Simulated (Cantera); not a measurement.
Input (Python, Cantera):

```python
import numpy as np
import cantera as ct

gas = ct.Solution("gri30.yaml")
gas.TPX = 1498, 30000, {'C2H4': 1, 'O2': 2.73, 'N2': 10.3}
reactor = ct.IdealGasConstPressureReactor(gas, energy="on", clone=False)
net = ct.ReactorNet([reactor])
net.rtol, net.atol = 1e-08, 1e-16
show = ['C2H4', 'O2', 'CH2CO', 'C2H2', 'CH2', 'NO']
times = np.geomspace(5e-06, 1, 12)

steps = ct.SolutionArray(gas, extra=["t"])
rows = []
print(f"{'t/s':>10s}{'T/K':>9s}{'P/Pa':>11s}" + "".join(f"{s:>11s}" for s in show))
for t in times:
    while net.time < t:
        t_next = net.step()
        steps.append(gas.state, t=t_next)
    rows.append([np.interp(t, steps.t, y) for y in (steps.T, steps.P, *steps(*show).X.T)])
    print(f"{t:10.3e}{rows[-1][0]:9.1f}{rows[-1][1]:11.4g}" + "".join(f"{x:11.3e}" for x in rows[-1][2:]))
rate = np.gradient(steps.T, steps.t)
print("integrator steps:", len(steps.t))
if steps.T.max() > steps.T[0] + 200:
    print(f"time of steepest temperature rise: {steps.t[rate.argmax()]:.4e} s")
gas.TPX = 1498, 30000, {'C2H4': 1, 'O2': 2.73, 'N2': 10.3}
gas.equilibrate("HP")
print(f"equilibrium (HP): T = {gas.T:.1f} K  " + "  ".join(f"{s} {gas[s].X[0]:.3e}" for s in show))
```

Output:

```
       t/s      T/K       P/Pa       C2H4         O2      CH2CO       C2H2        CH2         NO
 5.000e-06   1498.0      3e+04  7.127e-02  1.946e-01  3.025e-09  1.853e-06  3.446e-14  5.423e-18
 1.517e-05   1498.0      3e+04  7.127e-02  1.946e-01  5.451e-08  5.628e-06  7.021e-13  1.128e-16
 4.600e-05   1498.0      3e+04  7.123e-02  1.945e-01  1.073e-05  1.890e-05  3.663e-10  2.366e-14
 1.395e-04   2506.4      3e+04  1.953e-21  2.935e-02  9.731e-15  3.803e-16  1.522e-12  7.774e-05
 4.233e-04   2567.1      3e+04  9.812e-25  2.671e-02  3.550e-18  4.006e-19  5.011e-15  4.619e-04
 1.284e-03   2671.8      3e+04  2.274e-24  2.439e-02  7.566e-18  1.156e-18  1.047e-14  1.960e-03
 3.894e-03   2735.4      3e+04  4.779e-24  2.162e-02  1.328e-17  2.513e-18  1.788e-14  6.251e-03
 1.181e-02   2735.4      3e+04  5.276e-24  2.045e-02  1.404e-17  2.710e-18  1.841e-14  9.529e-03
 3.583e-02   2735.2      3e+04  5.296e-24  2.039e-02  1.406e-17  2.717e-18  1.841e-14  9.711e-03
 1.087e-01   2735.2      3e+04  5.296e-24  2.039e-02  1.406e-17  2.717e-18  1.841e-14  9.711e-03
 3.297e-01   2735.2      3e+04  5.296e-24  2.039e-02  1.406e-17  2.717e-18  1.841e-14  9.711e-03
 1.000e+00   2735.2      3e+04  5.296e-24  2.039e-02  1.406e-17  2.717e-18  1.841e-14  9.711e-03
integrator steps: 1486
time of steepest temperature rise: 1.0714e-04 s
equilibrium (HP): T = 2735.2 K  C2H4 5.839e-24  O2 2.039e-02  CH2CO 1.525e-17  C2H2 2.846e-18  CH2 1.937e-14  NO 9.711e-03
```

Model: GRI-Mech 3.0 (53 species, 325 reactions), integrated in Cantera. GRI-Mech 3.0 was tuned for natural gas; its chemistry of ethylene as a main component is partial and can be far from experiment.
